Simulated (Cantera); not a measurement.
Predominance diagram of Mg at 725 K against the partial pressures of O₂ and Br₂ (log10, bar). Cantera with NASA thermochemical tables; ideal gases at 1 bar, condensed phases pure. Candidates: Mg(s), MgBr₂(s), MgO(s). Only these pure phases compete in this equilibrium. Not in the tables: oxide halides.

```
log p(Br₂) \ log p(O₂)
        columns: -46, -43.3, -40.6, -37.9, -35.2, -32.5, -29.8, -27.1, -24.4, -21.6, -18.9, -16.2, -13.5, -10.8, -8.1, -5.4, -2.7, 0
      1  A A A A A A A A A A A A A A B B B B
   -0.8  A A A A A A A A A A A A A B B B B B
   -2.5  A A A A A A A A A A A B B B B B B B
   -4.2  A A A A A A A A A A B B B B B B B B
     -6  A A A A A A A A A B B B B B B B B B
   -7.8  A A A A A A A B B B B B B B B B B B
   -9.5  A A A A A A B B B B B B B B B B B B
  -11.2  A A A A A B B B B B B B B B B B B B
    -13  A A A A B B B B B B B B B B B B B B
  -14.8  A A B B B B B B B B B B B B B B B B
  -16.5  A B B B B B B B B B B B B B B B B B
  -18.2  B B B B B B B B B B B B B B B B B B
    -20  B B B B B B B B B B B B B B B B B B
```

A: MgBr₂(s); B: MgO(s).
